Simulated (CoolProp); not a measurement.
CHF3 (R23) at 298.15 K and 2.33 MPa flows at 2.1 m/s in a round tube of 4.6 mm bore and 15 µm roughness, fully developed (64/Re and Nu = 3.66 if laminar; Colebrook and Gnielinski if turbulent). Each further row changes one setting.

Values from CoolProp's reference Helmholtz-energy equation of state, Penoncello 2003.

```csv
case,Reynolds number,Darcy friction factor,pressure drop (Pa/m),heat-transfer coefficient (W/(m² K)),mass flow (kg/h)
as stated,51200,0.0291,1150,663,10.4
velocity 4.2 m/s,102000,0.0280,4440,1290,20.8
diameter 9.2 mm,102000,0.0241,477,553,41.5
```

Viscosity comes from a separate model (Shan 2000). Thermal conductivity comes from a separate model (Shan 2000).
